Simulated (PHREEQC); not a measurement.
PHREEQC input (ion-association model, wateq4f.dat):

```
SOLUTION 1
  temp 60
  units mmol/kgw
  pH 7 charge
  S(6) 2.8
  C(4) 1 CO2(g) -1
END
```

Output (species under 1e-12 mol/kgw left out):

```
Initial solution 1.

-----------------------------Solution composition------------------------------

	Elements           Molality       Moles

	C(4)              1.642e-03   1.642e-03  Equilibrium with CO2(g)
	S(6)              2.800e-03   2.800e-03

----------------------------Description of solution----------------------------

                                       pH  =   2.388      Charge balance
                                       pe  =   4.000
                        Activity of water  =   1.000
                 Ionic strength (mol/kgw)  =   6.052e-03
                       Mass of water (kg)  =   1.000e+00
                 Total alkalinity (eq/kg)  =  -5.600e-03
                       Total CO2 (mol/kg)  =   1.642e-03
                       Temperature (°C)  =  60.00
                  Electrical balance (eq)  =   2.733e-11
 Percent error, 100*(Cat-|An|)/(Cat+|An|)  =   0.00
                               Iterations  =   8
                                  Total H  = 1.110180e+02
                                  Total O  = 5.552070e+01

----------------------------Distribution of species----------------------------

                                               Log       Log       Log    mole V
   Species          Molality    Activity  Molality  Activity     Gamma  cm³/mol

   H+              4.426e-03   4.089e-03    -2.354    -2.388    -0.034      0.00
   OH-             2.483e-11   2.270e-11   -10.605   -10.644    -0.039     (0)
   H2O             5.551e+01   9.998e-01     1.744    -0.000     0.000     18.32
C(4)          1.642e-03
   CO2             1.642e-03   1.644e-03    -2.785    -2.784     0.001     (0)
   HCO3-           2.245e-07   2.061e-07    -6.649    -6.686    -0.037     (0)
S(6)          2.800e-03
   SO4-2           1.626e-03   1.149e-03    -2.789    -2.940    -0.151     (0)
   HSO4-           1.174e-03   1.076e-03    -2.930    -2.968    -0.038     (0)

------------------------------Saturation indices-------------------------------

  Phase               SI** log IAP   log K(333 K,   1 atm)

  CO2(g)           -1.00     -2.78   -1.78  CO2
  H2(g)           -12.78    -16.06   -3.29  H2
  H2O(g)           -0.70     -0.00    0.70  H2O
  O2(g)           -47.08    -50.15   -3.06  O2

**For a gas, SI = log10(fugacity). Fugacity = pressure * phi / 1 atm.
  For ideal gases, phi = 1.
```

Precipitation was switched off in this run. Complexes and solids missing from the database can't appear. Constants without temperature data keep their 25 °C values here. Rows of some solids may be left out of the saturation table. The pe isn't typed and stays at its default of 4, so the indices of metals, sulfur and redox gases mean little. Solids whose constants lack an enthalpy keep their 25 °C log K in the table.
